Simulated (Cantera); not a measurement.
A Cantera script and what it prints.

```python
import numpy as np
import cantera as ct

gas_names = """
    Fe FeO N NO NO2 NO3 N2 N2O O O2 O3 S SN SO SO2 SO3 S2 S2O S8
""".split()
cond_names = """
    Fe(a) Fe(c) Fe(d) Fe(L) FeO(s) FeO(L) FeS(a) FeS(b) FeS(c) FeS(L) FeSO4(s) FeS2(s) Fe2O3(s)
    Fe2S3O12(s) Fe3O4(s) S(cr1) S(cr2) S(L)
""".split()


def load(file, names, dense=False):
    # The tables refer to 1 bar. Condensed volumes are neglected.
    table = {s.name: s for s in ct.Species.list_from_file(file)}
    out = []
    for n in names:
        d = dict(table[n].input_data)
        d["thermo"] = dict(d["thermo"], **{"reference-pressure": 1e5})
        if dense:
            d["equation-of-state"] = {"model": "constant-volume", "density": "1e6 g/cm^3"}
        out.append(ct.Species.from_dict(d))
    return out


gas = ct.Solution(thermo="ideal-gas", species=load("nasa_gas.yaml", gas_names))
cond = {s.name: ct.Solution(thermo="fixed-stoichiometry", species=[s], name=s.name)
        for s in load("nasa_condensed.yaml", cond_names, dense=True)}
atoms = {
    'FeS2': {'Fe': 1, 'S': 2},
    'SO2': {'S': 1, 'O': 2},
    'N2': {'N': 2},
    'O2': {'O': 2},
}
top_T = {'FeSO4(s)': 950, 'FeS2(s)': 1010, 'Fe2O3(s)': 1830, 'Fe2S3O12(s)': 1100, 'Fe3O4(s)': 1870}  # K; cautious upper limits of use, not melting points


def equilibrate(T, P, feed):
    n = {}
    for name, mol in feed.items():
        for a, k in atoms[name].items():
            n[a] = n.get(a, 0.0) + k * mol
    gas.TPX = T, P, n
    mass = sum(n.values()) * gas.mean_molecular_weight
    gas.equilibrate("TP")
    valid = [c for c in cond.values() if c.min_temp <= T <= top_T.get(c.name, c.max_temp)]
    mix = ct.Mixture([(gas, mass / gas.mean_molecular_weight)] + [(c, 0.0) for c in valid])
    mix.T, mix.P = T, P
    mix.equilibrate("TP", solver="vcs", rtol=1e-11, max_steps=5000)
    return mix


results = []
P = 100000  # Pa
for T in [1348, 1373, 1398, 1423, 1448, 1473, 1498, 1523, 1548, 1573, 1598, 1623, 1648]:
    for m in [0.61, 0.74, 0.91, 1.1, 1.4, 1.7, 2.1, 2.5, 3.1, 3.8]:
        feed = {'FeS2': 1, 'SO2': m, 'N2': 1.1, 'O2': 0.9}  # mol
        mix = equilibrate(T, P, feed)
        results.append((T, P, feed, dict(zip(mix.species_names, mix.species_moles))))

for T, P, feed, n in results:
    print(f"{T:7g} {feed['SO2']:10.4g}  " + (" + ".join(c for c in cond_names if n.get(c, 0) > 1e-12) or "gas only"))
```

It prints:

```
   1348       0.61  FeS(c) + Fe3O4(s)
   1348       0.74  FeS(c) + Fe3O4(s)
   1348       0.91  FeS(c) + Fe3O4(s)
   1348        1.1  FeS(c) + Fe3O4(s)
   1348        1.4  FeS(c) + Fe3O4(s)
   1348        1.7  FeS(c) + Fe3O4(s)
   1348        2.1  FeS(c) + Fe3O4(s)
   1348        2.5  FeS(c) + Fe3O4(s)
   1348        3.1  FeS(c) + Fe3O4(s)
   1348        3.8  FeS(c) + Fe3O4(s)
   1373       0.61  FeS(c) + Fe3O4(s)
   1373       0.74  FeS(c) + Fe3O4(s)
   1373       0.91  FeS(c) + Fe3O4(s)
   1373        1.1  FeS(c) + Fe3O4(s)
   1373        1.4  FeS(c) + Fe3O4(s)
   1373        1.7  FeS(c) + Fe3O4(s)
   1373        2.1  FeS(c) + Fe3O4(s)
   1373        2.5  FeS(c) + Fe3O4(s)
   1373        3.1  FeS(c) + Fe3O4(s)
   1373        3.8  FeS(c) + Fe3O4(s)
   1398       0.61  FeS(c) + Fe3O4(s)
   1398       0.74  FeS(c) + Fe3O4(s)
   1398       0.91  FeS(c) + Fe3O4(s)
   1398        1.1  FeS(c) + Fe3O4(s)
   1398        1.4  FeS(c) + Fe3O4(s)
   1398        1.7  FeS(c) + Fe3O4(s)
   1398        2.1  FeS(c) + Fe3O4(s)
   1398        2.5  FeS(c) + Fe3O4(s)
   1398        3.1  FeS(c) + Fe3O4(s)
   1398        3.8  FeS(c) + Fe3O4(s)
   1423       0.61  FeO(s) + FeS(c)
   1423       0.74  FeO(s) + FeS(c)
   1423       0.91  FeO(s) + FeS(c)
   1423        1.1  FeS(c) + Fe3O4(s)
   1423        1.4  FeS(c) + Fe3O4(s)
   1423        1.7  FeS(c) + Fe3O4(s)
   1423        2.1  FeS(c) + Fe3O4(s)
   1423        2.5  FeS(c) + Fe3O4(s)
   1423        3.1  FeS(c) + Fe3O4(s)
   1423        3.8  FeS(c) + Fe3O4(s)
   1448       0.61  FeO(s) + FeS(c)
   1448       0.74  FeO(s) + FeS(c)
   1448       0.91  FeO(s) + FeS(c)
   1448        1.1  FeO(s) + FeS(c)
   1448        1.4  FeO(s) + FeS(c)
   1448        1.7  FeO(s) + FeS(c)
   1448        2.1  FeO(s) + FeS(c)
   1448        2.5  FeO(s) + FeS(c)
   1448        3.1  FeO(s) + FeS(c)
   1448        3.8  FeO(s) + FeS(c)
   1473       0.61  FeO(s) + FeS(L)
   1473       0.74  FeO(s) + FeS(L)
   1473       0.91  FeO(s) + FeS(L)
   1473        1.1  FeO(s) + FeS(L)
   1473        1.4  FeO(s) + FeS(L)
   1473        1.7  FeO(s) + FeS(L)
   1473        2.1  FeO(s) + FeS(L)
   1473        2.5  FeO(s) + FeS(L)
   1473        3.1  FeO(s) + FeS(L)
   1473        3.8  FeO(s) + FeS(L)
   1498       0.61  FeO(s) + FeS(L)
   1498       0.74  FeO(s) + FeS(L)
   1498       0.91  FeO(s) + FeS(L)
   1498        1.1  FeO(s) + FeS(L)
   1498        1.4  FeO(s) + FeS(L)
   1498        1.7  FeO(s) + FeS(L)
   1498        2.1  FeO(s) + FeS(L)
   1498        2.5  FeO(s) + FeS(L)
   1498        3.1  FeO(s) + FeS(L)
   1498        3.8  FeO(s) + FeS(L)
   1523       0.61  FeO(s) + FeS(L)
   1523       0.74  FeO(s) + FeS(L)
   1523       0.91  FeO(s) + FeS(L)
   1523        1.1  FeO(s) + FeS(L)
   1523        1.4  FeO(s) + FeS(L)
   1523        1.7  FeO(s) + FeS(L)
   1523        2.1  FeO(s) + FeS(L)
   1523        2.5  FeO(s) + FeS(L)
   1523        3.1  FeO(s) + FeS(L)
   1523        3.8  FeO(s) + FeS(L)
   1548       0.61  FeO(s) + FeS(L)
   1548       0.74  FeO(s) + FeS(L)
   1548       0.91  FeO(s) + FeS(L)
   1548        1.1  FeO(s) + FeS(L)
   1548        1.4  FeO(s) + FeS(L)
   1548        1.7  FeO(s) + FeS(L)
   1548        2.1  FeO(s) + FeS(L)
   1548        2.5  FeO(s) + FeS(L)
   1548        3.1  FeO(s) + FeS(L)
   1548        3.8  FeO(s) + FeS(L)
   1573       0.61  FeO(s) + FeS(L)
   1573       0.74  FeO(s) + FeS(L)
   1573       0.91  FeO(s) + FeS(L)
   1573        1.1  FeO(s) + FeS(L)
   1573        1.4  FeO(s) + FeS(L)
   1573        1.7  FeO(s) + FeS(L)
   1573        2.1  FeO(s) + FeS(L)
   1573        2.5  FeO(s) + FeS(L)
   1573        3.1  FeO(s) + FeS(L)
   1573        3.8  FeO(s) + FeS(L)
   1598       0.61  FeO(s) + FeS(L)
   1598       0.74  FeO(s) + FeS(L)
   1598       0.91  FeO(s) + FeS(L)
   1598        1.1  FeO(s) + FeS(L)
   1598        1.4  FeO(s) + FeS(L)
   1598        1.7  FeO(s) + FeS(L)
   1598        2.1  FeO(s) + FeS(L)
   1598        2.5  FeO(s) + FeS(L)
   1598        3.1  FeO(s) + FeS(L)
   1598        3.8  FeO(s) + FeS(L)
   1623       0.61  FeO(s) + FeS(L)
   1623       0.74  FeO(s) + FeS(L)
   1623       0.91  FeO(s) + FeS(L)
   1623        1.1  FeO(s) + FeS(L)
   1623        1.4  FeO(s) + FeS(L)
   1623        1.7  FeO(s) + FeS(L)
   1623        2.1  FeO(s) + FeS(L)
   1623        2.5  FeO(s) + FeS(L)
   1623        3.1  FeO(s) + FeS(L)
   1623        3.8  FeO(s)
   1648       0.61  FeO(s) + FeS(L)
   1648       0.74  FeO(s) + FeS(L)
   1648       0.91  FeO(s) + FeS(L)
   1648        1.1  FeO(s) + FeS(L)
   1648        1.4  FeO(s) + FeS(L)
   1648        1.7  FeO(s) + FeS(L)
   1648        2.1  FeO(s) + FeS(L)
   1648        2.5  FeO(s) + FeS(L)
   1648        3.1  FeO(s) + FeS(L)
   1648        3.8  FeO(s)
```

Cantera equilibrium calculation (NASA polynomials, part measured and part estimated; ideal gas, pure solids and liquids). Metal and sulfide melt together well below either melting point, which pure phases cannot show. Mutual solubility and eutectic melting of coexisting phases are not modelled. The tables' stoichiometric FeO is somewhat more stable than real wüstite, so its field is too wide. FeO, FeS: taken at fixed stoichiometry.
